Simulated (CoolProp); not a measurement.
Saturation properties of CF3OCH3 (HFE-143m).

Values from CoolProp's reference Helmholtz-energy equation of state, Akasaka 2012.

```
T (K)  p (kPa)  liquid density (kg/m³)  enthalpy of vaporisation (kJ/kg)  liquid cp (kJ/(kg K))
-----  -------  ----------------------  --------------------------------  ---------------------
247.1    90.83                    1243                             215.9                  1.339
254      122.5                    1224                             211.4                  1.352
260.8    161.6                    1205                             206.8                  1.366
267.7    210.5                    1186                             201.9                  1.382
274.6    270.1                    1166                             196.9                  1.400
281.5    341.9                    1145                             191.6                  1.419
288.4    427.3                    1124                             186.1                  1.440
295.2    526.3                    1102                             180.5                  1.463
```

It boils at 249.6 K under 1 atm.
